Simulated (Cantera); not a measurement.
An adiabatic, constant-volume homogeneous reactor starts with C2H4 : O2 : N2 = 1 : 2.73 : 27.3 (molar parts), equivalence ratio 1.1, at 950 K and 130000 Pa. Integrator tolerance rtol = 1e-08.

Computed with Cantera and GRI-Mech 3.0 (53 species, 325 reactions). GRI-Mech 3.0 was tuned for natural gas; its chemistry of ethylene as a main component is partial and can be far from experiment. Below about 1000 K GRI-Mech 3.0 lacks low-temperature oxidation paths.

What does this change do: initial temperature 950 to 1323 K?


| quantity | before | after |
|---|---|---|
| temperature at 0.100 s | 950 K | 2492 K |
| equilibrium temperature | 2248 K | 2492 K |
| x(C2H4) at 0.100 s | 0.0322 (gas-phase equilibrium <1e-12) | <1e-12 (gas-phase equilibrium <1e-12) |
| x(O2) at 0.100 s | 0.0880 (gas-phase equilibrium 0.000237) | 0.00218 (gas-phase equilibrium 0.00218) |
| x(H2O2) at 0.100 s | <1e-12 (gas-phase equilibrium 6.28e-9) | 2.91e-8 (gas-phase equilibrium 2.91e-8) |
| x(C2H2) at 0.100 s | 4.14e-9 (gas-phase equilibrium <1e-12) | <1e-12 (gas-phase equilibrium <1e-12) |
| x(H) at 0.100 s | <1e-12 (gas-phase equilibrium 0.000245) | 0.00104 (gas-phase equilibrium 0.00104) |
| x(NO) at 0.100 s | <1e-12 (gas-phase equilibrium 0.000497) | 0.00243 (gas-phase equilibrium 0.00243) |
| x(N2O) at 0.100 s | <1e-12 (gas-phase equilibrium 5.12e-8) | 2.23e-7 (gas-phase equilibrium 2.23e-7) |
| time of steepest temperature rise | not reached | 0.121 ms |
